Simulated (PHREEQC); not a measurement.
Part of a PHREEQC output (ion-association model, wateq4f.dat) (species under 1e-09 mol/kgw left out):

```
Initial solution 1.

-----------------------------Solution composition------------------------------

	Elements           Molality       Moles

	P                 1.800e-04   1.800e-04
	Se(4)             4.400e-03   4.400e-03

----------------------------Description of solution----------------------------

                                       pH  =   2.677      Charge balance
                                       pe  =   4.000
                        Activity of water  =   1.000
                 Ionic strength (mol/kgw)  =   2.211e-03
                       Mass of water (kg)  =   1.000e+00
                 Total alkalinity (eq/kg)  =  -8.980e-03
                       Temperature (°C)  =  25.00
                  Electrical balance (eq)  =  -1.128e-14
 Percent error, 100*(Cat-|An|)/(Cat+|An|)  =  -0.00
                               Iterations  =   8
                                  Total H  = 1.110218e+02
                                  Total O  = 5.552014e+01

----------------------------Distribution of species----------------------------

                                               Log       Log       Log    mole V
   Species          Molality    Activity  Molality  Activity     Gamma  cm³/mol

   H+              2.211e-03   2.106e-03    -2.655    -2.677    -0.021      0.00
   H2O             5.551e+01   9.999e-01     1.744    -0.000     0.000     18.07
P             1.800e-04
   H2PO4-          1.390e-04   1.321e-04    -3.857    -3.879    -0.022     (0)
   H3PO4           4.095e-05   4.097e-05    -4.388    -4.387     0.000     (0)
   HPO4-2          4.782e-09   3.895e-09    -8.320    -8.409    -0.089     (0)
Se(4)         4.400e-03
   H2SeO3          2.328e-03   2.329e-03    -2.633    -2.633     0.000     (0)
   HSeO3-          2.072e-03   1.967e-03    -2.684    -2.706    -0.023     (0)
   SeO3-2          3.635e-09   2.953e-09    -8.439    -8.530    -0.090     (0)

------------------------------Saturation indices-------------------------------

  Phase               SI** log IAP   log K(298 K,   1 atm)

  H2(g)           -13.35    -16.50   -3.15  H2
  H2O(g)           -1.51     -0.00    1.51  H2O
  O2(g)           -56.48    -59.37   -2.89  O2
  SeO2             -5.50    -13.88   -8.38  SeO2

**For a gas, SI = log10(fugacity). Fugacity = pressure * phi / 1 atm.
  For ideal gases, phi = 1.
```

### Question
What share of the Se does its main species hold, and what mean charge does dissolved Se carry?

### Answer
H2SeO3 holds 53 % of the Se; over all its species the charge per Se is -0.47.

Precipitation was switched off in this run. Complexes and solids missing from the database can't appear. H3PO4, which wateq4f.dat lacks, is added to it with the constant of phreeqc.dat. Rows of some solids may be left out of the saturation table. The pe isn't typed and stays at its default of 4, so the indices of metals, sulfur and redox gases mean little.
